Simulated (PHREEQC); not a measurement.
Make-up at 55 °C: 0.0114 mol HCl, 0.00048 mol FeSO4 and 0.089 mol MgSO4 per kg of water. It is in equilibrium with CO2 at log p = -1 (atm). Otherwise closed; pH follows from the charge balance.

Computed with PHREEQC (Pitzer model, pitzer.dat).

### Question
Give the saturation index SI = log(IAP/K) of Hexahydrite (MgSO4:6H2O), Epsomite (MgSO4:7H2O), Kieserite (MgSO4:H2O), before anything precipitates. Which could form?

### Answer
Hexahydrite -2.09; Epsomite -2.07; Kieserite -2.85. All of them are undersaturated. (pH 2.65.)

At this temperature some constants are extrapolated from 25 °C, and those without enthalpy data are left unchanged.

A positive SI says that a solid can form, not how fast.
